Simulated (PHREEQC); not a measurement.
PHREEQC input (ion-association model, phreeqc.dat):

```
SOLUTION 1
  temp 65
  units mmol/kgw
  pH 7 charge
  F 18.9
  K 1.9
  Si 0.6
  Cl 14
END
```

Output:

```
Initial solution 1.

-----------------------------Solution composition------------------------------

	Elements           Molality       Moles

	Cl                1.400e-02   1.400e-02
	F                 1.890e-02   1.890e-02
	K                 1.900e-03   1.900e-03
	Si                6.000e-04   6.000e-04

----------------------------Description of solution----------------------------

                                       pH  =   1.916      Charge balance
                                       pe  =   4.000
    Specific Conductance (µS/cm,  65°C)  = 11228
                        Density (g/cm³)  =   0.98102
                               Volume (L)  =   1.02035
                        Activity of water  =   0.999
                 Ionic strength (mol/kgw)  =   1.606e-02
                       Mass of water (kg)  =   1.000e+00
                 Total alkalinity (eq/kg)  =  -3.100e-02
                       Temperature (°C)  =  65.00
                  Electrical balance (eq)  =  -7.422e-13
 Percent error, 100*(Cat-|An|)/(Cat+|An|)  =  -0.00
                               Iterations  =  14
                                  Total H  = 1.110416e+02
                                  Total O  = 5.550650e+01

----------------------------Distribution of species----------------------------

                                               Log       Log       Log    mole V
   Species          Molality    Activity  Molality  Activity     Gamma  cm³/mol

   H+              1.363e-02   1.213e-02    -1.865    -1.916    -0.051      0.00
   OH-             1.191e-11   1.035e-11   -10.924   -10.985    -0.061     -3.93
   H2O             5.551e+01   9.992e-01     1.744    -0.000     0.000     18.37
Cl            1.400e-02
   Cl-             1.400e-02   1.218e-02    -1.854    -1.914    -0.060     18.05
F             1.890e-02
   HF              1.522e-02   1.528e-02    -1.818    -1.816     0.002     13.65
   SiF6-2          5.288e-04   3.108e-04    -3.277    -3.507    -0.231     43.25
   F-              4.460e-04   3.877e-04    -3.351    -3.412    -0.061     -1.85
   HF2-            2.984e-05   2.603e-05    -4.525    -4.585    -0.059     22.69
H(0)          1.462e-15
   H2              7.310e-16   7.337e-16   -15.136   -15.134     0.002     28.58
K             1.900e-03
   K+              1.900e-03   1.652e-03    -2.721    -2.782    -0.061      9.90
O(0)          0.000e+00
   O2              0.000e+00   0.000e+00   -50.731   -50.730     0.002     32.59
Si            6.000e-04
   SiF6-2          5.288e-04   3.108e-04    -3.277    -3.507    -0.231     43.25
   H4SiO4          7.123e-05   7.149e-05    -4.147    -4.146     0.002     49.88
   H3SiO4-         2.968e-12   2.586e-12   -11.528   -11.587    -0.060     27.97
   H2SiO4-2        1.916e-22   1.134e-22   -21.718   -21.945    -0.228     (0)

------------------------------Saturation indices-------------------------------

  Phase               SI** log IAP   log K(338 K,   1 atm)

  Chalcedony       -1.00     -4.15   -3.14  SiO2
  H2(g)           -12.00    -15.13   -3.14  H2
  H2O(g)           -0.61     -0.00    0.61  H2O
  O2(g)           -47.65    -50.73   -3.08  O2
  Quartz           -0.68     -4.15   -3.46  SiO2
  SiO2(a)          -1.72     -4.15   -2.42  SiO2
  Sylvite          -5.77     -4.70    1.08  KCl

**For a gas, SI = log10(fugacity). Fugacity = pressure * phi / 1 atm.
  For ideal gases, phi = 1.
```

No solid was allowed to form. Species that the database lacks are ignored. At this temperature some constants are extrapolated from 25 °C, and those without enthalpy data are left unchanged. SiF6-2 is the database's only silicon fluoride. Rows of some solids may be left out of the saturation table. The pe isn't typed and stays at its default of 4, so the indices of metals, sulfur and redox gases mean little. The printed conductance leaves out ions that have no diffusion coefficient in the database. Solids whose constants lack an enthalpy keep their 25 °C log K in the table.
